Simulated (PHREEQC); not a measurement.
Solution A (0.0014 mol/kgw SrCl2) is mixed with solution B (2.3 mmol/kgw CdSO4, 3.1 mmol/kgw NaCl and 0.057 mmol/kgw H2SO4) at 25 °C; shares are by mass of water, 1 kg in all. Oxygen alone is held at its pressure in air (log pO2 = -0.68). No CO2 enters from the air. Only these solids could form: Celestite, Cd(OH)2, CdOHCl, Halite, Mirabilite.

The series has 11 steps of share of solution B, from 0 to 1.

All values are PHREEQC results (ion-association model, wateq4f.dat), not measurements.

**Question.** Which solids form, in which order, and at which step of the series does each first stand?

**Answer.** Celestite from share of solution B = 0.3 (pH 4.51), last present at share of solution B = 0.7.
